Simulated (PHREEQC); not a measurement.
PHREEQC input (ion-association model, phreeqc.dat):

```
SOLUTION 1
  temp 25
  units mmol/kgw
  pH 7 charge
  C(4) 28
  Na 56
END
```

Output:

```
Initial solution 1.

-----------------------------Solution composition------------------------------

	Elements           Molality       Moles

	C(4)              2.800e-02   2.800e-02
	Na                5.600e-02   5.600e-02

----------------------------Description of solution----------------------------

                                       pH  =  11.117      Charge balance
                                       pe  =   4.000
    Specific Conductance (µS/cm,  25°C)  = 4541
                        Density (g/cm³)  =   1.00014
                               Volume (L)  =   1.00286
                        Activity of water  =   0.999
                 Ionic strength (mol/kgw)  =   6.742e-02
                       Mass of water (kg)  =   1.000e+00
                 Total alkalinity (eq/kg)  =   5.600e-02
                       Total CO2 (mol/kg)  =   2.800e-02
                       Temperature (°C)  =  25.00
                  Electrical balance (eq)  =   1.842e-12
 Percent error, 100*(Cat-|An|)/(Cat+|An|)  =   0.00
                               Iterations  =   8
                                  Total H  = 1.110158e+02
                                  Total O  = 5.559189e+01

----------------------------Distribution of species----------------------------

                                               Log       Log       Log    mole V
   Species          Molality    Activity  Molality  Activity     Gamma  cm³/mol

   OH-             1.673e-03   1.323e-03    -2.776    -2.878    -0.102     -3.82
   H+              9.077e-12   7.639e-12   -11.042   -11.117    -0.075      0.00
   H2O             5.551e+01   9.987e-01     1.744    -0.001     0.000     18.07
C(4)          2.800e-02
   CO3-2           1.889e-02   8.194e-03    -1.724    -2.087    -0.363     -4.38
   NaCO3-          7.440e-03   5.981e-03    -2.128    -2.223    -0.095     -0.50
   HCO3-           1.644e-03   1.335e-03    -2.784    -2.875    -0.091     25.05
   NaHCO3          2.897e-05   2.942e-05    -4.538    -4.531     0.007      1.80
   CO2             2.260e-08   2.295e-08    -7.646    -7.639     0.007     34.43
   (CO2)2          9.521e-18   9.670e-18   -17.021   -17.015     0.007     68.87
H(0)          8.135e-34
   H2              4.067e-34   4.131e-34   -33.391   -33.384     0.007     28.61
Na            5.600e-02
   Na+             4.853e-02   3.920e-02    -1.314    -1.407    -0.093     -1.16
   NaCO3-          7.440e-03   5.981e-03    -2.128    -2.223    -0.095     -0.50
   NaHCO3          2.897e-05   2.942e-05    -4.538    -4.531     0.007      1.80
   NaOH            5.107e-15   5.187e-15   -14.292   -14.285     0.007     (0)
O(0)          4.797e-26
   O2              2.399e-26   2.436e-26   -25.620   -25.613     0.007     30.40

------------------------------Saturation indices-------------------------------

  Phase               SI** log IAP   log K(298 K,   1 atm)

  CO2(g)           -6.17     -7.64   -1.47  CO2
  H2(g)           -30.28    -33.38   -3.10  H2
  H2O(g)           -1.50     -0.00    1.50  H2O
  O2(g)           -22.72    -25.61   -2.89  O2

**For a gas, SI = log10(fugacity). Fugacity = pressure * phi / 1 atm.
  For ideal gases, phi = 1.
```

Precipitation was switched off in this run. Rows of some solids may be left out of the saturation table. The pe isn't typed and stays at its default of 4, so the indices of metals, sulfur and redox gases mean little.
